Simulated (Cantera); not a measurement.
## Reactions in the system H-N-Ni-S

Standard-state values (1 bar) from the NASA 1993 polynomials, evaluated with Cantera. Values are per mole of reaction as written; species without (g) are pure solids or liquids, kept so even where they would boil at 1 bar.

2 N₂(g) + 6 H₂S(g) + 3 Ni₃S₂ = 3 Ni₃S₄ + 4 NH₃(g)

| T (K) | ΔH° (kJ) | ΔS° (J/K) | ΔG° (kJ) | log10 K |
|---|---|---|---|---|
| 373 | -313.2 | -683.0 | -58.4 | 8.18 |
| 423 | -311.2 | -678.1 | -24.3 | 3.01 |
| 473 | -308.6 | -672.4 | 9.4 | -1.04 |
| 523 | -305.4 | -666.0 | 42.9 | -4.28 |
| 573 | -301.5 | -658.9 | 76.0 | -6.93 |
